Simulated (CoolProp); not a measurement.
The fluid at 300 K and 3.67 MPa is throttled through a valve to 2.45 MPa with no heat exchange. The same conditions are run with several fluids, on thermodynamics alone (safety and materials aside).

Computed with CoolProp (reference Helmholtz-energy equation of state of each fluid (octamethylcyclotetrasiloxane (D4): Thol 2015; propyne: Polt 1992; dodecamethylpentasiloxane (MD3M): Thol 2019; R143a: Lemmon and Jacobsen 2000; R1234yf: Lemmon 2022)). The equations of Platzer and Polt are older, rougher fits.

```csv
fluid,temperature change (K),final density (kg/m³)
octamethylcyclotetrasiloxane (D4),+0.5,952
propyne,+0.2,?
dodecamethylpentasiloxane (MD3M),?,871
R143a,?,935
R1234yf,+0.0,?
```

Task: What belongs in the gaps?

Result: 
- propyne, final density (kg/m³): 611
- dodecamethylpentasiloxane (MD3M), temperature change (K): +0.6
- R143a, temperature change (K): -0.3
- R1234yf, final density (kg/m³): 1100
